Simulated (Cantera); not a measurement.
Predominance diagram of Cu at 700 K against the partial pressures of O2 and F2 (log10, bar). Source: NASA polynomial tables (part measured, part estimated), evaluated in Cantera. Candidates: Cu(s), CuF2(s), CuO(s), Cu2O(s). Only these pure phases compete in this equilibrium. 

Q: Which phase is stable at these pairs, and which metal-bearing vapour leads over it? (-31.1, 0); (-44, -32.7); (-23.3, -36.8); (-5.2, 0); (-38.8, -28.6); (-36.2, -45); (-44, -28.6)

A: 
| log p(O2) | log p(F2) | phase | chief vapour | log p (bar) |
|---|---|---|---|---|
| -31.1 | 0 | CuF2(s) | CuF2 | -10.7 |
| -44 | -32.7 | Cu(s) | CuF | -10.7 |
| -23.3 | -36.8 | Cu(s) | CuF | -12.8 |
| -5.2 | 0 | CuF2(s) | CuF2 | -10.7 |
| -38.8 | -28.6 | CuF2(s) | CuF2 | -10.7 |
| -36.2 | -45 | Cu(s) | CuF | -16.9 |
| -44 | -28.6 | CuF2(s) | CuF2 | -10.7 |
